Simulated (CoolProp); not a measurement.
A single-stage vapour-compression cycle with the fluid: evaporating at 329.15 K (dew point), condensing at 392.15 K (bubble point), superheat 2 K, subcooling 2 K, compressor efficiency 0.6, no pressure losses. The same conditions are run with several fluids, on thermodynamics alone (safety and materials aside).

The numbers come from the reference Helmholtz-energy equation of state of each fluid (cis-2-butene: Lemmon 2005; isopentane: Lemmon 2006; benzene: Thol 2012; R245ca: Zhou 2016; n-perfluoropentane: Gao 2022; R142b: Lemmon 2006) in CoolProp.

Problem. Rank cis-2-butene, isopentane, benzene, R245ca, n-perfluoropentane, R142b by cooling COP, highest first.

Solution. benzene (2.58), cis-2-butene (2.07), R245ca (2.01), isopentane (1.98), R142b (1.76), n-perfluoropentane (0.655)

```tsv
fluid	pressure ratio	discharge temperature (K)	refrigerating effect (kJ/kg)	volumetric capacity (kJ/m³)
cis-2-butene	3.90	406.8	199	2410
isopentane	4.36	392.1	162	1130
benzene	6.47	420.2	296	387
R245ca	4.85	393.7	95.4	1470
n-perfluoropentane	4.74	392.1	11.1	319
R142b	3.72	408.0	83.9	2910
```

The compression ends wet for: isopentane; n-perfluoropentane.
